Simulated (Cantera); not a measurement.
## Counterflow diffusion flame

A counterflow diffusion flame at 100000 Pa, nozzles 20 mm apart: fuel side 58.5 % C₂H₆, 41.5 % N₂ at 350 K, oxidiser side 25.0 % O₂, 75.0 % N₂ at 750 K, fuel mass flux 1.4 times the oxidiser's; mixture-averaged transport, no radiation.

Detailed kinetics in Cantera: GRI-Mech 3.0 (53 species, 325 reactions). GRI-Mech 3.0 has no aromatics or soot, which form on the fuel side of real flames. The maximum strain rate includes the flame's own expansion and is several times the mean.

```tsv
oxidiser flux (kg/m²/s)	max strain (1/s)	mean strain (1/s)	T max (K)	peak x OH	peak x H	peak x NO	peak x CO	peak x C₂H₂
0.25	249	44.3	2289	0.0124	0.00596	0.000513	0.0870	0.0435
0.37	357	65.6	2260	0.0124	0.00642	0.000459	0.0858	0.0419
0.55	515	97.5	2232	0.0124	0.00687	0.000411	0.0845	0.0401
0.81	736	144	2208	0.0123	0.00730	0.000367	0.0834	0.0382
1.2	1060	213	2184	0.0121	0.00773	0.000324	0.0824	0.0363
1.8	1540	319	2158	0.0119	0.00811	0.000277	0.0815	0.0340
2.6	2160	461	2131	0.0115	0.00835	0.000229	0.0810	0.0314
3.9	3130	691	2096	0.0108	0.00845	0.000176	0.0809	0.0279
5.7	4430	1010	2058	0.0100	0.00832	0.000125	0.0814	0.0241
```
x: mole fraction; the columns are a selection and need not sum to one.
